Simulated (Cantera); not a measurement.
Dilute partial oxidation

A perfectly stirred reactor is fed with C2H6 : O2 : N2 = 0.0022 : 0.0037 : 1 (molar parts), at 10.0 bar; it is held at 1000 K, and followed from long to short residence time.

Model: GRI-Mech 3.0 (53 species, 325 reactions), integrated in Cantera.

```tsv
τ (s)	x C2H6	x O2	x H2	x CO2	x H2O2
9.1	8.84e-5	0.000112	0.00172	0.00105	3.36e-8
3.9	0.000123	0.000177	0.00157	0.000926	1.01e-7
1.7	0.000166	0.000277	0.00139	0.000794	2.95e-7
0.72	0.000221	0.000439	0.00117	0.000649	8.63e-7
0.31	0.000290	0.000687	0.000948	0.000497	2.37e-6
0.13	0.000393	0.00109	0.000713	0.000328	6.36e-6
0.057	0.000576	0.00174	0.000477	0.000157	1.50e-5
0.024	0.00219	0.00368	1.04e-7	<1e-12	3.69e-9
0.010	0.00219	0.00368	2.11e-8	<1e-12	5.40e-10
0.0045	0.00219	0.00368	5.95e-9	<1e-12	8.11e-11
```
x: mole fraction; the columns are a selection and need not sum to one.
